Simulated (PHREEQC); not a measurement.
PHREEQC input (ion-association model, wateq4f.dat):

```
SOLUTION 1
  temp 25
  units mol/kgw
  pH 7 charge
  N(5) 0.0012
  S(6) 4.3e-05
  Mn(2) 4.3e-05
END
```

Output (species under 1e-10 mol/kgw left out):

```
Initial solution 1.

-----------------------------Solution composition------------------------------

	Elements           Molality       Moles

	Mn(2)             4.300e-05   4.300e-05
	N(5)              1.200e-03   1.200e-03
	S(6)              4.300e-05   4.300e-05

----------------------------Description of solution----------------------------

                                       pH  =   2.939      Charge balance
                                       pe  =   4.000
                        Activity of water  =   1.000
                 Ionic strength (mol/kgw)  =   1.363e-03
                       Mass of water (kg)  =   1.000e+00
                 Total alkalinity (eq/kg)  =  -1.200e-03
                       Temperature (°C)  =  25.00
                  Electrical balance (eq)  =   5.421e-20
 Percent error, 100*(Cat-|An|)/(Cat+|An|)  =   0.00
                               Iterations  =   6
                                  Total H  = 1.110136e+02
                                  Total O  = 5.550999e+01

----------------------------Distribution of species----------------------------

                                               Log       Log       Log    mole V
   Species          Molality    Activity  Molality  Activity     Gamma  cm³/mol

   H+              1.196e-03   1.150e-03    -2.922    -2.939    -0.017      0.00
   H2O             5.551e+01   1.000e+00     1.744    -0.000     0.000     18.07
Mn(2)         4.300e-05
   Mn+2            4.279e-05   3.640e-05    -4.369    -4.439    -0.070     (0)
   MnSO4           2.139e-07   2.140e-07    -6.670    -6.670     0.000     (0)
   Mn(NO3)2        1.919e-10   1.919e-10    -9.717    -9.717     0.000     (0)
N(5)          1.200e-03
   NO3-            1.200e-03   1.151e-03    -2.921    -2.939    -0.018     (0)
   Mn(NO3)2        1.919e-10   1.919e-10    -9.717    -9.717     0.000     (0)
S(6)          4.300e-05
   SO4-2           3.893e-05   3.306e-05    -4.410    -4.481    -0.071     (0)
   HSO4-           3.852e-06   3.697e-06    -5.414    -5.432    -0.018     (0)
   MnSO4           2.139e-07   2.140e-07    -6.670    -6.670     0.000     (0)

------------------------------Saturation indices-------------------------------

  Phase               SI** log IAP   log K(298 K,   1 atm)

  Birnessite      -28.28     15.32   43.60  MnO2
  H2(g)           -13.88    -17.03   -3.15  H2
  H2O(g)           -1.51     -0.00    1.51  H2O
  Hausmannite     -42.83     18.20   61.03  Mn3O4
  Manganite       -16.96      8.38   25.34  MnOOH
  MnSO4           -11.59     -8.92    2.67  MnSO4
  Nsutite         -27.25     15.32   42.56  MnO2
  O2(g)           -55.43    -58.32   -2.89  O2
  Pyrochroite     -13.76      1.44   15.20  Mn(OH)2
  Pyrolusite      -26.06     15.32   41.38  MnO2

**For a gas, SI = log10(fugacity). Fugacity = pressure * phi / 1 atm.
  For ideal gases, phi = 1.
```

This is a speciation only: nothing precipitates in the calculation. Rows of some solids may be left out of the saturation table. The pe isn't typed and stays at its default of 4, so the indices of metals, sulfur and redox gases mean little.
